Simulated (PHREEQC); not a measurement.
0.058 g of hydrous ferric oxide (600 m²/g; 0.2 weak and 0.005 strong sites per Fe, Dzombak-Morel constants, diffuse double layer) in 1 kg of water with 0.1 mol/kgw of an inert sodium salt and 1.7e-06 mol ZnSO4, 3.7e-07 mol CdCl2 and 1.2e-06 mol NiCl2, at 25 °C; the pH is set by adding NaOH or the inert anion's acid. O2 is buffered at 0.21 atm. No CO2 enters from the air. Precipitation was switched off in this run.

The series has 17 steps of pH, from 3 to 9.

Computed with PHREEQC (ion-association model, wateq4f.dat).

**Question.** Near which pH is half of the S sorbed, and on which side is more sorbed?

**Answer.** Near pH 5.5, with more sorbed at lower pH.

**Question.** Near which pH is half of the Zn sorbed, and on which side is more sorbed?

**Answer.** Near pH 6.5, with more sorbed at higher pH.

**Question.** Near which pH is half of the Cd sorbed, and on which side is more sorbed?

**Answer.** Near pH 6.9, with more sorbed at higher pH.

The oxide is taken as insoluble; below pH 4 it would dissolve.
